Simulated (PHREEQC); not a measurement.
Make-up at 20 °C: 6.6 mmol/kgw K2HPO4, 0.22 mmol/kgw H3AsO4 and 0.64 mmol/kgw Na2CO3. Closed to the air; pH follows from the charge balance.

All values are PHREEQC results (ion-association model, wateq4f.dat), not measurements.

No solid was allowed to form.

Problem. Predict the pH, ionic strength.

Solution. pH 9.68; ionic strength 0.0213 mol/kgw.

Problem. In which forms is C present?

Solution. HCO3- 77 %, CO3-2 23 % of the C.

H3PO4, which wateq4f.dat lacks, is added to it with the constant of phreeqc.dat.
